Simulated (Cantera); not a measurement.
An adiabatic, constant-volume homogeneous reactor starts with CH3OH : O2 : N2 = 1 : 0.75 : 2.82 (molar parts), equivalence ratio 2.0, at 1548 K and 101000 Pa. Integrator tolerance rtol = 1e-08.

Detailed kinetics in Cantera: GRI-Mech 3.0 (53 species, 325 reactions). GRI-Mech 3.0 was tuned for natural gas; its chemistry of methanol as a main component is partial and can be far from experiment.

```
quantity                                                              before                                    after
---------------------------------  -----------------------------------------  ---------------------------------------
time of steepest temperature rise                                   0.104 ms                                  0.139 s
temperature at 2.00 s                                                 2833 K                                   2563 K
equilibrium temperature                                               2833 K                                   2563 K
x(CH3OH) at 2.00 s                     <1e-12 (gas-phase equilibrium <1e-12)    <1e-12 (gas-phase equilibrium <1e-12)
x(O2) at 2.00 s                    0.000784 (gas-phase equilibrium 0.000784)  6.47e-5 (gas-phase equilibrium 6.47e-5)
x(H2O2) at 2.00 s                    1.18e-7 (gas-phase equilibrium 1.18e-7)  2.48e-8 (gas-phase equilibrium 2.48e-8)
x(CH2O) at 2.00 s                    1.54e-8 (gas-phase equilibrium 1.54e-8)  2.06e-8 (gas-phase equilibrium 2.06e-8)
x(HCO) at 2.00 s                     6.10e-7 (gas-phase equilibrium 6.10e-7)  3.56e-7 (gas-phase equilibrium 3.56e-7)
x(H2O) at 2.00 s                         0.205 (gas-phase equilibrium 0.205)      0.216 (gas-phase equilibrium 0.216)
```

**Question.** Which change was made?
A. N2 2.82 to 4.3 parts
B. initial temperature 1548 to 1650 K
C. constant pressure in place of constant volume
D. initial temperature 1548 to 1050 K

**Answer.** D, initial temperature 1548 to 1050 K
